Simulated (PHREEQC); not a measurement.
PHREEQC input (ion-association model, phreeqc.dat):

```
SOLUTION 1
  temp 25
  units mmol/kgw
  pH 7 charge
  Cl 40
  S(6) 37
  Cu(2) 5
  Mn(2) 32
END
```

Output (species under 1e-08 mol/kgw left out):

```
Initial solution 1.

-----------------------------Solution composition------------------------------

	Elements           Molality       Moles

	Cl                4.000e-02   4.000e-02
	Cu(2)             5.000e-03   5.000e-03
	Mn(2)             3.200e-02   3.200e-02
	S(6)              3.700e-02   3.700e-02

----------------------------Description of solution----------------------------

                                       pH  =   1.667      Charge balance
                                       pe  =   4.000
    Specific Conductance (µS/cm,  25°C)  = 13974
                        Density (g/cm³)  =   1.00294
                               Volume (L)  =   1.00413
                        Activity of water  =   0.998
                 Ionic strength (mol/kgw)  =   1.220e-01
                       Mass of water (kg)  =   1.000e+00
                 Total alkalinity (eq/kg)  =  -4.000e-02
                       Temperature (°C)  =  25.00
                  Electrical balance (eq)  =   2.016e-10
 Percent error, 100*(Cat-|An|)/(Cat+|An|)  =   0.00
                               Iterations  =   8
                                  Total H  = 1.110524e+02
                                  Total O  = 5.565422e+01

----------------------------Distribution of species----------------------------

                                               Log       Log       Log    mole V
   Species          Molality    Activity  Molality  Activity     Gamma  cm³/mol

   H+              2.634e-02   2.153e-02    -1.579    -1.667    -0.088      0.00
   H2O             5.551e+01   9.978e-01     1.744    -0.001     0.000     18.07
Cl            4.000e-02
   Cl-             3.850e-02   2.896e-02    -1.415    -1.538    -0.124     18.37
   MnCl+           1.336e-03   1.030e-03    -2.874    -2.987    -0.113     -2.91
   CuCl+           1.378e-04   1.040e-04    -3.861    -3.983    -0.122      0.99
   MnCl2           1.265e-05   1.301e-05    -4.898    -4.886     0.012     85.89
   CuCl2           1.573e-06   1.618e-06    -5.803    -5.791     0.012     31.02
   MnCl3-          1.347e-07   1.038e-07    -6.871    -6.984    -0.113     43.95
Cu(2)         5.000e-03
   Cu+2            3.528e-03   1.335e-03    -2.452    -2.874    -0.422    -25.90
   CuSO4           1.332e-03   1.370e-03    -2.875    -2.863     0.012     13.09
   CuCl+           1.378e-04   1.040e-04    -3.861    -3.983    -0.122      0.99
   CuCl2           1.573e-06   1.618e-06    -5.803    -5.791     0.012     31.02
Mn(2)         3.200e-02
   Mn+2            2.307e-02   8.728e-03    -1.637    -2.059    -0.422    -17.99
   MnSO4           7.586e-03   7.802e-03    -2.120    -2.108     0.012     22.54
   MnCl+           1.336e-03   1.030e-03    -2.874    -2.987    -0.113     -2.91
   MnCl2           1.265e-05   1.301e-05    -4.898    -4.886     0.012     85.89
   MnCl3-          1.347e-07   1.038e-07    -6.871    -6.984    -0.113     43.95
S(6)          3.700e-02
   SO4-2           1.442e-02   5.027e-03    -1.841    -2.299    -0.458     15.71
   HSO4-           1.366e-02   1.052e-02    -1.865    -1.978    -0.113     40.57
   MnSO4           7.586e-03   7.802e-03    -2.120    -2.108     0.012     22.54
   CuSO4           1.332e-03   1.370e-03    -2.875    -2.863     0.012     13.09

------------------------------Saturation indices-------------------------------

  Phase               SI** log IAP   log K(298 K,   1 atm)

  H2(g)           -11.38    -14.48   -3.10  H2
  H2O(g)           -1.50     -0.00    1.50  H2O
  Hausmannite     -45.87     15.16   61.03  Mn3O4
  Manganite       -18.40      6.94   25.34  MnOOH
  O2(g)           -60.52    -63.41   -2.89  O2
  Pyrochroite     -13.93      1.27   15.20  Mn(OH)2
  Pyrolusite      -28.77     12.61   41.38  MnO2:H2O

**For a gas, SI = log10(fugacity). Fugacity = pressure * phi / 1 atm.
  For ideal gases, phi = 1.
```

Precipitation was switched off in this run. Species that the database lacks are ignored. Rows of some solids may be left out of the saturation table. The pe isn't typed and stays at its default of 4, so the indices of metals, sulfur and redox gases mean little.
